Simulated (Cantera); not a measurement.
A perfectly stirred reactor is fed with C2H6 : O2 : N2 = 0.015 : 0.0086 : 1 (molar parts), equivalence ratio 6.1, at 1.01 bar; it is held at 950 K, and followed from long to short residence time.

Computed with Cantera and GRI-Mech 3.0 (53 species, 325 reactions). GRI-Mech 3.0 stops at C3 and has no aromatics, soot or wall deposition, so with more carbon than oxygen in the feed, carbon stays in small species such as C2H2 where larger ones or solid carbon would form.

Task: What does this change do: O2 0.0086 to 0.017 parts?

Result: 
```csv
quantity,before,after
x(C2H6) at τ = 20.0 s,0.00161,0.000998
x(O2) at τ = 20.0 s,0.000181,0.000411
x(HCO) at τ = 20.0 s,9.55e-10,1.47e-9
x(H) at τ = 20.0 s,4.25e-8,6.63e-8
x(H2O2) at τ = 20.0 s,5.05e-7,1.07e-6
x(C2H6) at τ = 50.0 ms,0.0147,0.0145
x(O2) at τ = 50.0 ms,0.00840,0.0165
x(HCO) at τ = 50.0 ms,<1e-12,<1e-12
x(H) at τ = 50.0 ms,6.60e-12,3.90e-12
x(H2O2) at τ = 50.0 ms,4.40e-9,4.38e-9
```

Task: What does this change do: temperature 950 to 1200 K?

Result: 
| quantity | before | after |
|---|---|---|
| x(C2H6) at τ = 20.0 s | 0.00161 | 5.47e-5 |
| x(O2) at τ = 20.0 s | 0.000181 | 9.34e-5 |
| x(HCO) at τ = 20.0 s | 9.55e-10 | 2.28e-10 |
| x(H) at τ = 20.0 s | 4.25e-8 | 4.78e-7 |
| x(H2O2) at τ = 20.0 s | 5.05e-7 | 6.18e-10 |
| x(C2H6) at τ = 50.0 ms | 0.0147 | 0.00168 |
| x(O2) at τ = 50.0 ms | 0.00840 | 0.00194 |
| x(HCO) at τ = 50.0 ms | <1e-12 | 5.58e-8 |
| x(H) at τ = 50.0 ms | 6.60e-12 | 4.34e-6 |
| x(H2O2) at τ = 50.0 ms | 4.40e-9 | 1.02e-7 |

Task: What does this change do: temperature 950 to 1075 K?

Result: 
| quantity | before | after |
|---|---|---|
| x(C2H6) at τ = 20.0 s | 0.00161 | 0.000258 |
| x(O2) at τ = 20.0 s | 0.000181 | 0.000127 |
| x(HCO) at τ = 20.0 s | 9.55e-10 | 5.14e-10 |
| x(H) at τ = 20.0 s | 4.25e-8 | 1.81e-7 |
| x(H2O2) at τ = 20.0 s | 5.05e-7 | 6.32e-9 |
| x(C2H6) at τ = 50.0 ms | 0.0147 | 0.00532 |
| x(O2) at τ = 50.0 ms | 0.00840 | 0.00361 |
| x(HCO) at τ = 50.0 ms | <1e-12 | 5.30e-8 |
| x(H) at τ = 50.0 ms | 6.60e-12 | 1.14e-6 |
| x(H2O2) at τ = 50.0 ms | 4.40e-9 | 9.24e-6 |
